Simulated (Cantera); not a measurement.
What does this Cantera script print?

```python
import numpy as np
import cantera as ct

gas_names = """
    O2 N2
""".split()
cond_names = """
    Ti(a) TiN(s) TiO(a) TiO2(ru) Ti2O3(b) Ti3O5(b) Ti4O7(s)
""".split()


# ... load() reads the species with a 1 bar reference pressure and builds the phases ...
species = {s.name: s for s in load("nasa_gas.yaml", gas_names) + load("nasa_condensed.yaml", cond_names)}
T = 875
g = {n: (s.thermo.h(T) - T * s.thermo.s(T)) / (ct.gas_constant * T * np.log(10)) for n, s in species.items()}
valid = cond_names  # the entries whose range holds T


def stable(la, lb):
    # potentials (over RT ln 10) of the two non-metals from log10 p(O2) and log10 p(N2) in bar
    mu = {}
    mu["O"] = (g["O2"] + la) / 2
    mu["N"] = (g["N2"] + lb) / 2
    cost = {}
    for n in valid:
        c = species[n].composition
        cost[n] = (g[n] - sum(c.get(e, 0) * m for e, m in mu.items())) / c["Ti"]
    return min(cost, key=cost.get)


results = []
for lb in [0, -2.6, -5.2, -7.9, -10.5, -13.1, -15.8, -18.4, -21]:
    row = [stable(la, lb) for la in [-49, -46.4, -43.7, -41.1, -38.5, -35.8, -33.2, -30.6, -27.9, -25.3, -22.7, -20.1, -17.4, -14.8, -12.2, -9.5, -6.9, -4.3, -1.6, 1]]
    results.append(row)
    print(f"{lb:6.1f}  " + " ".join(f"{valid.index(n):x}" for n in row))
print("key: " + ", ".join(f"{i:x} {n}" for i, n in enumerate(valid)))
```

Output:

```
   0.0  1 1 1 1 1 1 1 3 3 3 3 3 3 3 3 3 3 3 3 3
  -2.6  1 1 1 1 1 1 1 3 3 3 3 3 3 3 3 3 3 3 3 3
  -5.2  1 1 1 1 1 1 3 3 3 3 3 3 3 3 3 3 3 3 3 3
  -7.9  1 1 1 1 1 6 3 3 3 3 3 3 3 3 3 3 3 3 3 3
 -10.5  1 1 1 1 1 6 3 3 3 3 3 3 3 3 3 3 3 3 3 3
 -13.1  1 1 1 1 4 6 3 3 3 3 3 3 3 3 3 3 3 3 3 3
 -15.8  1 1 1 1 4 6 3 3 3 3 3 3 3 3 3 3 3 3 3 3
 -18.4  1 1 1 4 4 6 3 3 3 3 3 3 3 3 3 3 3 3 3 3
 -21.0  1 1 2 4 4 6 3 3 3 3 3 3 3 3 3 3 3 3 3 3
key: 0 Ti(a), 1 TiN(s), 2 TiO(a), 3 TiO2(ru), 4 Ti2O3(b), 5 Ti3O5(b), 6 Ti4O7(s)
```

Standard-state values (1 bar) from the NASA 1993 polynomials, evaluated with Cantera. TiN, TiO: taken at fixed stoichiometry. Not in the tables: Magnéli phases beyond Ti4O7, Ti2N.
